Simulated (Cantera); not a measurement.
Standard-state values (1 bar) from the NASA 1993 polynomials, evaluated with Cantera. Values are per mole of reaction as written; species without (g) are pure solids or liquids, kept so even where they would boil at 1 bar.

4 Ti2O3 + O2(g) → 2 Ti4O7, with ΔH° = -725.9 kJ and ΔS° = -117.8 J/K at 300 K.

Task: How far is the shortcut ΔG° ≈ ΔH°(300 K) − T·ΔS°(300 K) from the full temperature-dependent value at 1200, 1300, 1400, 1500, 1600, 1700, 1800, 1900, 2000, 2100, 2200 K?

Result: 
| T (K) | shortcut (kJ) | full (kJ) | difference (kJ) | difference in log10 K | condensed phases |
|---|---|---|---|---|---|
| 1200 | -584.6 | -557.7 | -26.8 | 1.17 | Ti2O3(s), Ti4O7(s) |
| 1300 | -572.8 | -541.0 | -31.8 | 1.28 | Ti2O3(s), Ti4O7(s) |
| 1400 | -561.0 | -524.0 | -37.0 | 1.38 | Ti2O3(s), Ti4O7(s) |
| 1500 | -549.2 | -506.8 | -42.4 | 1.48 | Ti2O3(s), Ti4O7(s) |
| 1600 | -537.5 | -489.6 | -47.9 | 1.56 | Ti2O3(s), Ti4O7(s) |
| 1700 | -525.7 | -472.1 | -53.6 | 1.65 | Ti2O3(s), Ti4O7(s) |
| 1800 | -513.9 | -454.6 | -59.3 | 1.72 | Ti2O3(s), Ti4O7(s) |
| 1900 | -502.1 | -436.9 | -65.2 | 1.79 | Ti2O3(s), Ti4O7(s) |
| 2000 | -490.4 | -430.8 | -59.5 | 1.56 | Ti2O3(s), Ti4O7(l) |
| 2100 | -478.6 | -436.7 | -41.9 | 1.04 | Ti2O3(s), Ti4O7(l) |
| 2200 | -466.8 | -426.1 | -40.7 | 0.97 | Ti2O3(l), Ti4O7(l) |
The shortcut ignores heat capacities and the phase changes listed.
